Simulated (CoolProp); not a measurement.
A single-stage vapour-compression cycle with the fluid: evaporating at 232.15 K (dew point), condensing at 278.15 K (bubble point), superheat 2 K, subcooling 8 K, compressor efficiency 0.75, no pressure losses. The same conditions are run with several fluids, on thermodynamics alone (safety and materials aside).

Model: reference Helmholtz-energy equation of state of each fluid (R22: Kamei 1995; CH3F (R41): Lemmon 2006; vinyl chloride: Thol 2022; nitrous oxide: Lemmon 2006; CHF3 (R23): Penoncello 2003; hydrogen sulfide: Lemmon 2006), in CoolProp.

Problem. Rank R22, CH3F (R41), vinyl chloride, nitrous oxide, CHF3 (R23), hydrogen sulfide by cooling COP, highest first.

Solution. vinyl chloride (3.35), R22 (3.30), hydrogen sulfide (3.20), CH3F (R41) (3.03), nitrous oxide (2.93), CHF3 (R23) (2.88)

| fluid | pressure ratio | discharge temperature (K) | refrigerating effect (kJ/kg) | volumetric capacity (kJ/m³) |
|---|---|---|---|---|
| R22 | 5.82 | 332.4 | 192 | 889 |
| CH3F (R41) | 4.21 | 346.3 | 343 | 3750 |
| vinyl chloride | 7.26 | 350.4 | 322 | 298 |
| nitrous oxide | 3.91 | 342.2 | 240 | 5570 |
| CHF3 (R23) | 4.19 | 321.8 | 145 | 4140 |
| hydrogen sulfide | 4.84 | 378.4 | 447 | 2010 |
